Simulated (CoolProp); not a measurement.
A single-stage vapour-compression cycle with isopentane: evaporating at 304.15 K (dew point), condensing at 373.15 K (bubble point), superheat 8 K, subcooling 8 K, compressor efficiency 0.85, no pressure losses. Each further row changes one setting.

Values from CoolProp's reference Helmholtz-energy equation of state, Lemmon 2006. It is a short technical equation, of lower accuracy than the large ones.

| case | cooling COP | pressure ratio | discharge temperature (K) | refrigerating effect (kJ/kg) | volumetric capacity (kJ/m³) |
|---|---|---|---|---|---|
| as stated | 2.71 | 6.39 | 373.1 | 203 | 666 |
| evaporating temperature 309.15 K | 3.07 | 5.42 | 373.1 | 211 | 808 |
| condensing temperature 368.15 K | 3.06 | 5.73 | 368.1 | 216 | 710 |
| subcooling 13 K | 2.89 | 6.39 | 373.1 | 216 | 710 |
| superheat 18 K | 2.81 | 6.39 | 374.4 | 221 | 699 |
| compressor efficiency 0.75 | 2.39 | 6.39 | 373.1 | 203 | 666 |

The compression ends wet for: as stated; evaporating temperature 309.15 K; condensing temperature 368.15 K; subcooling 13 K; compressor efficiency 0.75.
